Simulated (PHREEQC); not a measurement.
**Ultrapure water in contact with air or piping**

Synthetic water in mg/kgw, 25 °C, pH 6.85, pe 10.9: Na 0.0322; K 0.00829; Ca 0.0269; Mg 0.0212; Cl 0.0844; S(6) as SO4 0.0487; Alkalinity as HCO3 0.0783; Cd 6.2e-05; Ba 0.000173.

Valence states are taken as typed.

Equilibrium calculation in PHREEQC: ion-association model, phreeqc.dat.

Each row changes one thing in this solution. This is a speciation only: nothing precipitates in the calculation.

```tsv
case	HCO3- (mol/kgw)	CO2 (mol/kgw)	CO3-2 (mol/kgw)	MgOH+ (mol/kgw)	SI of Barite (BaSO4)	SI of Otavite (CdCO3)
as made	1.35e-6	4.28e-7	4.53e-10	2.22e-11	-5.36	-6.51
pH from 6.85 to 6.55 at the same alkalinity	1.53e-6	9.66e-7	2.57e-10	1.11e-11	-5.36	-6.76
Alkalinity from 0.0783 to 0.0391 mg/kgw	7.10e-7	2.25e-7	2.38e-10	2.22e-11	-5.36	-6.79
temperature from 25 to 60 °C at the same typed pH	7.38e-7	2.03e-7	3.79e-10	3.75e-10	-5.62	-6.59
Alkalinity from 0.0783 to 0.235 mg/kgw	3.92e-6	1.24e-6	1.31e-9	2.22e-11	-5.36	-6.05
```

Constants without temperature data keep their 25 °C values here.
